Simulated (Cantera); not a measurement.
Adiabatic ignition

An adiabatic, constant-pressure homogeneous reactor starts with 9.85 % CH₄, 1.28 % H₂, 18.5 % O₂, 69.5 % N₂, 0.808 % H₂O, equivalence ratio 1.1, at 1500 K and 18.8 atm.

Cantera simulation using GRI-Mech 3.0 (53 species, 325 reactions); the numbers are that mechanism's predictions, not measurements. The pressure lies above the range GRI-Mech 3.0 was tuned for (to about 10 atm).

```csv
t (s),T (K),x CH₄,x H₂,x O₂,x N₂O,x CH₂O,x H₂O₂
5.00e-6,1500,0.0985,0.0128,0.185,1.84e-10,7.93e-6,6.07e-7
1.20e-5,1501,0.0982,0.0128,0.185,1.20e-9,0.000111,1.77e-6
2.86e-5,1513,0.0958,0.0126,0.183,7.63e-9,0.000898,5.81e-6
6.84e-5,2960,<1e-12,0.0188,0.00852,1.50e-6,5.92e-9,1.20e-6
0.000164,2953,<1e-12,0.0194,0.00692,1.57e-6,6.18e-9,1.07e-6
0.000391,2948,<1e-12,0.0196,0.00649,1.65e-6,6.32e-9,1.03e-6
0.000935,2948,<1e-12,0.0196,0.00647,1.65e-6,6.32e-9,1.02e-6
0.00224,2948,<1e-12,0.0196,0.00647,1.65e-6,6.32e-9,1.02e-6
0.00535,2948,<1e-12,0.0196,0.00647,1.65e-6,6.32e-9,1.02e-6
0.0128,2948,<1e-12,0.0196,0.00647,1.65e-6,6.32e-9,1.02e-6
0.0306,2948,<1e-12,0.0196,0.00647,1.65e-6,6.32e-9,1.02e-6
0.0731,2948,<1e-12,0.0196,0.00647,1.65e-6,6.32e-9,1.02e-6
0.175,2948,<1e-12,0.0196,0.00647,1.65e-6,6.32e-9,1.02e-6
0.418,2948,<1e-12,0.0196,0.00647,1.65e-6,6.32e-9,1.02e-6
1.00,2948,<1e-12,0.0196,0.00647,1.65e-6,6.32e-9,1.02e-6
```
x: mole fraction; the columns are a selection and need not sum to one.

```yaml
time_of_steepest_temperature_rise: 62.3 µs
temperature at 1.00 s: 2948 K
equilibrium_temperature: 2948 K
x(CH₄) at 1.00 s: <1e-12 (gas-phase equilibrium <1e-12)
x(H₂) at 1.00 s: 0.0196 (gas-phase equilibrium 0.0196)
x(O₂) at 1.00 s: 0.00647 (gas-phase equilibrium 0.00647)
```
